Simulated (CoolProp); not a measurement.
The fluid at 293.15 K and 0.138 MPa flows at 14 m/s in a round tube of 20 mm bore and 15 µm roughness, fully developed (64/Re and Nu = 3.66 if laminar; Colebrook and Gnielinski if turbulent). The same conditions are run with several fluids, on thermodynamics alone (safety and materials aside).

Model: reference Helmholtz-energy equation of state of each fluid (methane: Setzmann 1991; oxygen: Schmidt 1985; R13: Platzer 1990; CH2F2 (R32): Tillner-Roth 1997; R1234yf: Lemmon 2022), in CoolProp. The equations of Platzer and Polt are older, rougher fits.

```json
[
 {"fluid": "methane", "Reynolds number": "23100", "Darcy friction factor": "0.0267", "pressure drop (Pa/m)": "119", "heat-transfer coefficient (W/(m² K))": "105", "mass flow (kg/h)": "(withheld)"},
 {"fluid": "oxygen", "Reynolds number": "25000", "Darcy friction factor": "0.0263", "pressure drop (Pa/m)": "(withheld)", "heat-transfer coefficient (W/(m² K))": "86.0", "mass flow (kg/h)": "(withheld)"},
 {"fluid": "R13", "Reynolds number": "119000", "Darcy friction factor": "0.0209", "pressure drop (Pa/m)": "614", "heat-transfer coefficient (W/(m² K))": "157", "mass flow (kg/h)": "94.9"},
 {"fluid": "CH2F2 (R32)", "Reynolds number": "63900", "Darcy friction factor": "0.0225", "pressure drop (Pa/m)": "(withheld)", "heat-transfer coefficient (W/(m² K))": "107", "mass flow (kg/h)": "47.5"},
 {"fluid": "R1234yf", "Reynolds number": "153000", "Darcy friction factor": "0.0204", "pressure drop (Pa/m)": "668", "heat-transfer coefficient (W/(m² K))": "232", "mass flow (kg/h)": "106"}
]
```

What belongs in the gaps?


- methane, mass flow (kg/h): 14.4
- oxygen, pressure drop (Pa/m): 233
- oxygen, mass flow (kg/h): 28.7
- CH2F2 (R32), pressure drop (Pa/m): 331

Transport values come from each fluid's own correlations; those of R13, CH2F2 (R32), R1234yf are estimates that may be off by 10 % or more.
